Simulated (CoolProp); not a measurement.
A single-stage vapour-compression cycle with R1123: evaporating at 225.15 K (dew point), condensing at 282.15 K (bubble point), superheat 0 K, subcooling 8 K, compressor efficiency 0.75, no pressure losses. Each further row changes one setting.

Computed with CoolProp (reference Helmholtz-energy equation of state, Akasaka 2020).

```csv
case,cooling COP,pressure ratio,discharge temperature (K),refrigerating effect (kJ/kg),volumetric capacity (kJ/m³)
as stated,2.34,7.31,318.3,148,1320
evaporating temperature 230.15 K,[?],5.87,313.8,151,1650
condensing temperature 277.15 K,2.66,6.36,[?],155,1380
subcooling 13 K,[?],7.31,318.3,155,1380
superheat 10 K,[?],7.31,[?],155,[?]
compressor efficiency 0.65,2.03,7.31,[?],148,1320
```

Task: Complete the blanks.

Result: 
- evaporating temperature 230.15 K, cooling COP: 2.69
- condensing temperature 277.15 K, discharge temperature (K): 311.2
- subcooling 13 K, cooling COP: 2.46
- superheat 10 K, cooling COP: 2.33
- superheat 10 K, discharge temperature (K): 329.2
- superheat 10 K, volumetric capacity (kJ/m³): 1310
- compressor efficiency 0.65, discharge temperature (K): 327.9
